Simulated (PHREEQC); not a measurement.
Part of a PHREEQC output (ion-association model, phreeqc.dat) (species under 1e-09 mol/kgw left out):

```
Initial solution 1.

-----------------------------Solution composition------------------------------

	Elements           Molality       Moles

	Cl                1.400e-01   1.400e-01
	Li                1.400e-01   1.400e-01
	Mg                2.300e-04   2.300e-04
	S(6)              8.023e-02   8.023e-02

----------------------------Description of solution----------------------------

                                       pH  =   1.090      Charge balance
                                       pe  =   4.000
    Specific Conductance (µS/cm,  25°C)  = 44074
                        Density (g/cm³)  =   1.00570
                               Volume (L)  =   1.00806
                        Activity of water  =   0.992
                 Ionic strength (mol/kgw)  =   2.604e-01
                       Mass of water (kg)  =   1.000e+00
                 Total alkalinity (eq/kg)  =  -1.600e-01
                       Temperature (°C)  =  25.00
                  Electrical balance (eq)  =  -6.123e-12
 Percent error, 100*(Cat-|An|)/(Cat+|An|)  =  -0.00
                               Iterations  =   8
                                  Total H  = 1.111724e+02
                                  Total O  = 5.582714e+01

----------------------------Distribution of species----------------------------

                                               Log       Log       Log    mole V
   Species          Molality    Activity  Molality  Activity     Gamma  cm³/mol

   H+              1.031e-01   8.121e-02    -0.987    -1.090    -0.104      0.00
   H2O             5.551e+01   9.922e-01     1.744    -0.003     0.000     18.07
Cl            1.400e-01
   Cl-             1.400e-01   9.744e-02    -0.854    -1.011    -0.157     18.51
Li            1.400e-01
   Li+             1.367e-01   1.014e-01    -0.864    -0.994    -0.130     -0.97
   LiSO4-          3.257e-03   2.351e-03    -2.487    -2.629    -0.142     (0)
Mg            2.300e-04
   Mg+2            1.667e-04   5.400e-05    -3.778    -4.268    -0.490    -20.83
   MgSO4           6.329e-05   6.720e-05    -4.199    -4.173     0.026      5.84
S(6)          8.023e-02
   HSO4-           5.687e-02   4.192e-02    -1.245    -1.378    -0.132     40.71
   SO4-2           2.004e-02   5.309e-03    -1.698    -2.275    -0.577     16.32
   LiSO4-          3.257e-03   2.351e-03    -2.487    -2.629    -0.142     (0)
   MgSO4           6.329e-05   6.720e-05    -4.199    -4.173     0.026      5.84

------------------------------Saturation indices-------------------------------

  Phase               SI** log IAP   log K(298 K,   1 atm)

  H2(g)           -10.23    -13.33   -3.10  H2
  H2O(g)           -1.51     -0.00    1.50  H2O
  O2(g)           -62.83    -65.73   -2.89  O2

**For a gas, SI = log10(fugacity). Fugacity = pressure * phi / 1 atm.
  For ideal gases, phi = 1.
```

Question: What share of the S does its main species hold, and what mean charge does dissolved S carry?

Answer: HSO4- holds 71 % of the S; over all its species the charge per S is -1.25.

Precipitation was switched off in this run. Rows of some solids may be left out of the saturation table. The pe isn't typed and stays at its default of 4, so the indices of metals, sulfur and redox gases mean little.
